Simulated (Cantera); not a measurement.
A closed system holds: 1 mol CH3F, 0.096 mol H2, held at 2275 °C and 13.3 mbar.

Cantera equilibrium calculation (NASA polynomials, part measured and part estimated; ideal gas, pure solids and liquids). Candidate condensed phases: C, C6H6, C7H8, C8H18; 95 gas species. Equilibrium is a limit: real reactors are often held back by kinetics, nucleation or transport.

Base state: HF 0.436, H2 0.390, H 0.167, C2H2 (acetylene) 0.00515, F 0.000443, C2H 0.000175, C3 7.77e-5, C4H2 2.81e-5 (mole fractions); condensed: C(graphite).

Q: What changes in the equilibrium state with this change: temperature from 2275 °C to 1377 °C?

A: 
| species | before | after |
|---|---|---|
| H2 | 0.390 | 0.522 |
| HF | 0.436 | 0.477 |
| H | 0.167 | 0.000569 |
| C2H | 0.000175 | <1e-9 |
| C3 | 7.77e-5 | <1e-9 |
| C4H2 | 2.81e-5 | <1e-9 |
| C | 2.39e-5 | <1e-9 |
| C(graphite), mol | 0.975 | 1.000 |

Q: What changes in the equilibrium state with this change: CH3F replaced by C2F6?

A: 
| species | before | after |
|---|---|---|
| F | 0.000443 | 0.567 |
| CF2 | 2.13e-7 | 0.350 |
| HF | 0.436 | 0.0446 |
| H2 | 0.390 | 2.48e-9 |
| CF4 | <1e-9 | 0.0112 |
| H | 0.167 | 1.34e-5 |
| CF | 1.67e-5 | 0.0214 |
| CF3 | <1e-9 | 0.00531 |
| C2H2 (acetylene) | 0.00515 | <1e-9 |
| C2F2 | <1e-9 | 4.35e-5 |
| C4H2 | 2.81e-5 | <1e-9 |
| C(graphite), mol | 0.975 | 0.328 |
The feed counts by its element totals alone. Gases not in the tables: C2F6 and larger saturated fluorocarbons.
